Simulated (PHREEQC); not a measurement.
0.58 mol of Quartz (SiO2) reacts with 1 kg of water at 25 °C by the database's rate law, with 8.4 m² per mol, salt factor 1. Oxygen is held at 0.21 atm. No CO2 enters from the air. No other solid was allowed to form.

Equilibrium calculation in PHREEQC: ion-association model, phreeqc.dat.

| time (s) | dissolved Si (mol/kgw) | SI of Quartz |
|---|---|---|
| 3000 | 2.97e-10 | -5.55 |
| 4750 | 4.70e-10 | -5.35 |
| 7540 | 7.46e-10 | -5.15 |
| 11900 | 1.18e-9 | -4.95 |
| 30000 | 2.97e-9 | -4.55 |
| 47500 | 4.70e-9 | -4.35 |
| 75400 | 7.46e-9 | -4.15 |
| 119000 | 1.18e-8 | -3.95 |
| 189000 | 1.87e-8 | -3.75 |
| 300000 | 2.97e-8 | -3.55 |
| 754000 | 7.46e-8 | -3.15 |
| 1190000 | 1.18e-7 | -2.95 |
| 1890000 | 1.87e-7 | -2.75 |
| 3000000 | 2.96e-7 | -2.55 |
